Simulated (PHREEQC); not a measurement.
PHREEQC input (ion-association model, wateq4f.dat):

```
SOLUTION_SPECIES
  PO4-3 + 3H+ = H3PO4  # constants of phreeqc.dat
    -log_k 21.721
    -delta_h -10.1 kJ
SOLUTION 1
  temp 25
  units mol/kgw
  pH 7 charge
  S(6) 0.152
  Na 0.14142
  P 0.00071
  Cl 0.0013
  K 0.0013
  Cs 0.024
END
```

Output:

```
Initial solution 1.

-----------------------------Solution composition------------------------------

	Elements           Molality       Moles

	Cl                1.300e-03   1.300e-03
	Cs                2.400e-02   2.400e-02
	K                 1.300e-03   1.300e-03
	Na                1.414e-01   1.414e-01
	P                 7.100e-04   7.100e-04
	S(6)              1.520e-01   1.520e-01

----------------------------Description of solution----------------------------

                                       pH  =   1.378      Charge balance
                                       pe  =   4.000
                        Activity of water  =   0.994
                 Ionic strength (mol/kgw)  =   2.667e-01
                       Mass of water (kg)  =   1.000e+00
                 Total alkalinity (eq/kg)  =  -1.393e-01
                       Temperature (°C)  =  25.00
                  Electrical balance (eq)  =  -2.650e-13
 Percent error, 100*(Cat-|An|)/(Cat+|An|)  =  -0.00
                               Iterations  =  10
                                  Total H  = 1.111531e+02
                                  Total O  = 5.611706e+01

----------------------------Distribution of species----------------------------

                                               Log       Log       Log    mole V
   Species          Molality    Activity  Molality  Activity     Gamma  cm³/mol

   H+              5.327e-02   4.191e-02    -1.273    -1.378    -0.104      0.00
   OH-             3.474e-13   2.374e-13   -12.459   -12.624    -0.165     (0)
   H2O             5.551e+01   9.938e-01     1.744    -0.003     0.000     18.07
Cl            1.300e-03
   Cl-             1.300e-03   8.968e-04    -2.886    -3.047    -0.161     (0)
Cs            2.400e-02
   Cs+             2.400e-02   1.767e-02    -1.620    -1.753    -0.133     (0)
H(0)          2.338e-14
   H2              1.169e-14   1.243e-14   -13.932   -13.905     0.027     (0)
K             1.300e-03
   K+              1.183e-03   8.161e-04    -2.927    -3.088    -0.161     (0)
   KSO4-           1.170e-04   8.526e-05    -3.932    -4.069    -0.137     (0)
   KHPO4-          3.202e-13   2.333e-13   -12.495   -12.632    -0.137     (0)
Na            1.414e-01
   Na+             1.316e-01   9.602e-02    -0.881    -1.018    -0.137     (0)
   NaSO4-          9.819e-03   7.155e-03    -2.008    -2.145    -0.137     (0)
   NaHPO4-         3.767e-11   2.745e-11   -10.424   -10.561    -0.137     (0)
O(0)          0.000e+00
   O2              0.000e+00   0.000e+00   -64.601   -64.574     0.027     (0)
P             7.100e-04
   H3PO4           5.742e-04   6.106e-04    -3.241    -3.214     0.027     (0)
   H2PO4-          1.358e-04   9.896e-05    -3.867    -4.005    -0.137     (0)
   HPO4-2          5.448e-10   1.466e-10    -9.264    -9.834    -0.570     (0)
   NaHPO4-         3.767e-11   2.745e-11   -10.424   -10.561    -0.137     (0)
   KHPO4-          3.202e-13   2.333e-13   -12.495   -12.632    -0.137     (0)
   PO4-3           3.023e-20   1.577e-21   -19.519   -20.802    -1.283     (0)
S(6)          1.520e-01
   HSO4-           8.544e-02   6.058e-02    -1.068    -1.218    -0.149     (0)
   SO4-2           5.662e-02   1.487e-02    -1.247    -1.828    -0.581     (0)
   NaSO4-          9.819e-03   7.155e-03    -2.008    -2.145    -0.137     (0)
   KSO4-           1.170e-04   8.526e-05    -3.932    -4.069    -0.137     (0)

------------------------------Saturation indices-------------------------------

  Phase               SI** log IAP   log K(298 K,   1 atm)

  H2(g)           -10.76    -13.91   -3.15  H2
  H2O(g)           -1.51     -0.00    1.51  H2O
  Halite           -5.65     -4.06    1.58  NaCl
  Mirabilite       -2.78     -3.89   -1.11  Na2SO4:10H2O
  O2(g)           -61.68    -64.57   -2.89  O2
  Thenardite       -3.68     -3.86   -0.18  Na2SO4

**For a gas, SI = log10(fugacity). Fugacity = pressure * phi / 1 atm.
  For ideal gases, phi = 1.
```

No solid was allowed to form. Species that the database lacks are ignored. H3PO4, which wateq4f.dat lacks, is added to it with the constant of phreeqc.dat. Rows of some solids may be left out of the saturation table. The pe isn't typed and stays at its default of 4, so the indices of metals, sulfur and redox gases mean little.
